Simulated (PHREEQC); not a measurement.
## Spent oxide etchant

A solution holds 55 mmol/kgw HF, 21 mmol/kgw H2SiF6, 22 mmol/kgw HBF4 and 36 mmol/kgw HNO3, at 63 °C. It is in equilibrium with CO2 at log p = -3.5 (atm). Otherwise closed; pH follows from the charge balance.

The numbers come from PHREEQC with the ion-association model, phreeqc.dat.

Task: Give the saturation index SI = log(IAP/K) of Chalcedony (SiO2), Quartz (SiO2), SiO2(a) (SiO2), before anything precipitates. Which could form?

Result: Chalcedony -1.59; Quartz -1.27; SiO2(a) -2.32. All of them are undersaturated. (pH 1.09.)

Constants without temperature data keep their 25 °C values here. SiF6-2 is the database's only silicon fluoride. Real BF4- forms and hydrolyses slowly; the run takes it at equilibrium.
